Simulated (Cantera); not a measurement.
## CH₃SiCl₃ + C₂H₂ + H₂ (silicon carbide growth)

Charge: 1 mol CH₃SiCl₃, 0.34 mol C₂H₂, 880 mol H₂.

These are equilibrium values from Cantera (NASA tables, ideal gas, pure condensed phases), not measurements of a reactor. Candidate condensed phases: C, C₆H₆, C₇H₈, C₈H₁₈, Si, SiC; 109 gas species. The feed counts by its element totals alone. The tables' values for SiCl₃ are old estimates. Rates play no part.

Problem. Map the stable condensed phases over T = 1623, 1673, 1723, 1773, 1823, 1873, 1923, 1973, 2023, 2073, 2123 K and P in Pa = 100, 240, 560, 1300, 3200, 7500, 18000, 42000, 100000.

Solution. 
```
T in K \ P in Pa
            100    240    560   1300   3200   7500  18000  42000 100000
   2123       A      A      A      A      B      B      B      B      B
   2073       A      A      A      B      B      B      B      B      B
   2023       C      C      B      B      B      B      B      B      B
   1973       C      D      B      B      B      B      B      B      B
   1923       D      D      D      B      B      B      B      B      B
   1873       D      D      D      D      D      D      D      B      B
   1823       D      D      D      D      D      D      D      D      B
   1773       D      D      D      D      D      D      D      D      B
   1723       D      D      D      D      D      D      D      D      B
   1673       D      D      D      D      D      D      D      D      B
   1623       D      D      D      D      D      D      D      D      B
```
A: gas only; B: SiC; C: C; D: C + SiC.
